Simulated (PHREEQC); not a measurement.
Part of a PHREEQC output (ion-association model, phreeqc.dat) (species under 1e-09 mol/kgw left out):

```
Initial solution 1.

-----------------------------Solution composition------------------------------

	Elements           Molality       Moles

	Cl                2.400e-03   2.400e-03
	Fe(2)             1.200e-03   1.200e-03
	S(6)              8.151e-02   8.151e-02
	Zn                8.100e-02   8.100e-02

----------------------------Description of solution----------------------------

                                       pH  =   3.403      Charge balance
                                       pe  =   4.000
    Specific Conductance (µS/cm,  25°C)  = 6650
                        Density (g/cm³)  =   1.01014
                               Volume (L)  =   1.00310
                        Activity of water  =   0.998
                 Ionic strength (mol/kgw)  =   1.701e-01
                       Mass of water (kg)  =   1.000e+00
                 Total alkalinity (eq/kg)  =  -1.020e-03
                       Temperature (°C)  =  25.00
                  Electrical balance (eq)  =   1.294e-12
 Percent error, 100*(Cat-|An|)/(Cat+|An|)  =   0.00
                               Iterations  =  10
                                  Total H  = 1.110135e+02
                                  Total O  = 5.583226e+01

----------------------------Distribution of species----------------------------

                                               Log       Log       Log    mole V
   Species          Molality    Activity  Molality  Activity     Gamma  cm³/mol

   H+              4.921e-04   3.956e-04    -3.308    -3.403    -0.095      0.00
   H2O             5.551e+01   9.980e-01     1.744    -0.001     0.000     18.07
Cl            2.400e-03
   Cl-             2.317e-03   1.686e-03    -2.635    -2.773    -0.138     18.43
   ZnCl+           8.205e-05   5.993e-05    -4.086    -4.222    -0.136    -14.28
   FeCl+           7.912e-07   5.962e-07    -6.102    -6.225    -0.123     (0)
   ZnCl2           1.017e-07   1.058e-07    -6.993    -6.976     0.017    102.03
   ZnOHCl          1.788e-09   1.860e-09    -8.748    -8.731     0.017     (0)
Fe(2)         1.200e-03
   Fe+2            7.460e-04   2.562e-04    -3.127    -3.591    -0.464    -21.30
   FeSO4           4.516e-04   4.697e-04    -3.345    -3.328     0.017     18.97
   FeHSO4+         1.621e-06   1.221e-06    -5.790    -5.913    -0.123     (0)
   FeCl+           7.912e-07   5.962e-07    -6.102    -6.225    -0.123     (0)
S(6)          8.151e-02
   SO4-2           3.324e-02   1.031e-02    -1.478    -1.987    -0.508     15.95
   ZnSO4           3.069e-02   3.192e-02    -1.513    -1.496     0.017     21.71
   Zn(SO4)2-2      8.297e-03   2.675e-03    -2.081    -2.573    -0.492    -10.44
   HSO4-           5.263e-04   3.966e-04    -3.279    -3.402    -0.123     40.62
   FeSO4           4.516e-04   4.697e-04    -3.345    -3.328     0.017     18.97
   FeHSO4+         1.621e-06   1.221e-06    -5.790    -5.913    -0.123     (0)
Zn            8.100e-02
   Zn+2            4.193e-02   1.321e-02    -1.378    -1.879    -0.502    -24.53
   ZnSO4           3.069e-02   3.192e-02    -1.513    -1.496     0.017     21.71
   Zn(SO4)2-2      8.297e-03   2.675e-03    -2.081    -2.573    -0.492    -10.44
   ZnCl+           8.205e-05   5.993e-05    -4.086    -4.222    -0.136    -14.28
   ZnCl2           1.017e-07   1.058e-07    -6.993    -6.976     0.017    102.03
   ZnOH+           4.848e-08   3.653e-08    -7.314    -7.437    -0.123     (0)
   ZnOHCl          1.788e-09   1.860e-09    -8.748    -8.731     0.017     (0)

------------------------------Saturation indices-------------------------------

  Phase               SI** log IAP   log K(298 K,   1 atm)

  H2(g)           -14.85    -17.96   -3.10  H2
  H2O(g)           -1.50     -0.00    1.50  H2O
  Melanterite      -3.38     -5.58   -2.21  FeSO4:7H2O
  O2(g)           -53.58    -56.47   -2.89  O2
  Zn(OH)2(e)       -6.58      4.92   11.50  Zn(OH)2

**For a gas, SI = log10(fugacity). Fugacity = pressure * phi / 1 atm.
  For ideal gases, phi = 1.
```

Question: What share of the Fe does its main species hold, and what mean charge does dissolved Fe carry?

Answer: Fe+2 holds 62 % of the Fe; over all its species the charge per Fe is 1.25.

This is a speciation only: nothing precipitates in the calculation. Rows of some solids may be left out of the saturation table. The pe isn't typed and stays at its default of 4, so the indices of metals, sulfur and redox gases mean little. The printed conductance leaves out ions that have no diffusion coefficient in the database.
